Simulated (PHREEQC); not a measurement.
Synthetic water in mmol/kgw, 25 °C, pH 3.94, pe 9.8:

```
constituent  mmol/kgw
-----------  --------
Na               7.03
K               0.775
Ca               3.24
Mg               1.73
Cl               5.91
S(6)             5.79
Fe(3)         0.00784
Cd            0.00537
Sr             0.0419
Cu(2)          0.0522
```

Valence states are taken as typed.

The numbers come from PHREEQC with the ion-association model, wateq4f.dat.

### Question
Give the saturation index SI = log(IAP/K) of Jarosite-K (KFe3(SO4)2(OH)6), Gypsum (CaSO4:2H2O), Tenorite (CuO), before anything precipitates. Which could form?

### Answer
Jarosite-K +1.62; Gypsum -0.86; Tenorite -4.38. Supersaturated: Jarosite-K. (pH 3.94.)
